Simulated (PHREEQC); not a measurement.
Predominance of Si at 10 °C: total Si 0.001 mol/kgw, in an inert sodium salt; pH is set by adding NaOH or an inert acid, and the ionic strength runs from 0.0040 to 0.32 mol/kgw over the map. No CO2 enters from the air. The second axis is log10 of total F in mol/kgw; Si is present as Si, under 0.21 atm of O2. The run lets Quartz precipitate or redissolve, and no other solid.  Each point names the form that holds most of the Si.

All values are PHREEQC results (ion-association model, wateq4f.dat), not measurements.

```
log total F | pH from 2 to 12 in steps of 0.83
    -1 | C C C C C A A A A A A B B
 -1.42 | C C C C A A A A A A A B B
 -1.83 | C C C C A A A A A A A B B
 -2.25 | C C A A A A A A A A A B B
 -2.67 | A A A A A A A A A A A B B
 -3.08 | A A A A A A A A A A A B B
  -3.5 | A A A A A A A A A A A B B
 -3.92 | A A A A A A A A A A A B B
 -4.33 | A A A A A A A A A A A B B
 -4.75 | A A A A A A A A A A A B B
 -5.17 | A A A A A A A A A A A B B
 -5.58 | A A A A A A A A A A A B B
    -6 | A A A A A A A A A A A B B
```

Key: A = Quartz (solid), B = H3SiO4-, C = SiF6-2.

Phases and species missing from the database can't appear, and slow reactions may keep a real system off this map. At this temperature some constants are extrapolated from 25 °C, and those without enthalpy data are left unchanged. SiF6-2 is the database's only silicon fluoride.
